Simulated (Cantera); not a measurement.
Adiabatic ignition

An adiabatic, constant-pressure homogeneous reactor starts with 8.34 % C₂H₄, 19.3 % O₂, 72.4 % N₂, at 1550 K and 10.0 bar.

Cantera simulation using GRI-Mech 3.0 (53 species, 325 reactions); the numbers are that mechanism's predictions, not measurements. GRI-Mech 3.0 was tuned for natural gas; its chemistry of ethylene as a main component is partial and can be far from experiment. Above 3000 K some thermodynamic fits are extrapolated.

| t (s) | T (K) | x C₂H₄ | x O₂ | x HCO | x HO₂ | x CH₄ | x N₂O |
|---|---|---|---|---|---|---|---|
| 2.00e-6 | 1550 | 0.0833 | 0.193 | 6.06e-7 | 3.54e-5 | 1.10e-6 | 9.93e-11 |
| 5.70e-6 | 2854 | <1e-12 | 0.0117 | 1.35e-6 | 1.07e-5 | <1e-12 | 6.09e-7 |
| 1.62e-5 | 3071 | <1e-12 | 0.00639 | 7.60e-7 | 6.74e-6 | <1e-12 | 1.04e-6 |
| 4.62e-5 | 3075 | <1e-12 | 0.00561 | 7.38e-7 | 6.05e-6 | <1e-12 | 1.10e-6 |
| 0.000132 | 3066 | <1e-12 | 0.00509 | 7.38e-7 | 5.54e-6 | <1e-12 | 1.18e-6 |
| 0.000375 | 3064 | <1e-12 | 0.00499 | 7.38e-7 | 5.44e-6 | <1e-12 | 1.21e-6 |
| 0.00107 | 3064 | <1e-12 | 0.00499 | 7.38e-7 | 5.44e-6 | <1e-12 | 1.21e-6 |
| 0.00304 | 3064 | <1e-12 | 0.00499 | 7.38e-7 | 5.44e-6 | <1e-12 | 1.21e-6 |
| 0.00866 | 3064 | <1e-12 | 0.00499 | 7.38e-7 | 5.44e-6 | <1e-12 | 1.21e-6 |
| 0.0247 | 3064 | <1e-12 | 0.00499 | 7.38e-7 | 5.44e-6 | <1e-12 | 1.21e-6 |
| 0.0702 | 3064 | <1e-12 | 0.00499 | 7.38e-7 | 5.44e-6 | <1e-12 | 1.21e-6 |
| 0.200 | 3064 | <1e-12 | 0.00499 | 7.38e-7 | 5.44e-6 | <1e-12 | 1.21e-6 |
x: mole fraction; the columns are a selection and need not sum to one.

```yaml
time_of_steepest_temperature_rise: 4.16 µs
temperature at 0.200 s: 3064 K
equilibrium_temperature: 3064 K
x(C₂H₄) at 0.200 s: <1e-12 (gas-phase equilibrium <1e-12)
x(O₂) at 0.200 s: 0.00499 (gas-phase equilibrium 0.00499)
x(HCO) at 0.200 s: 7.38e-7 (gas-phase equilibrium 7.38e-7)
```
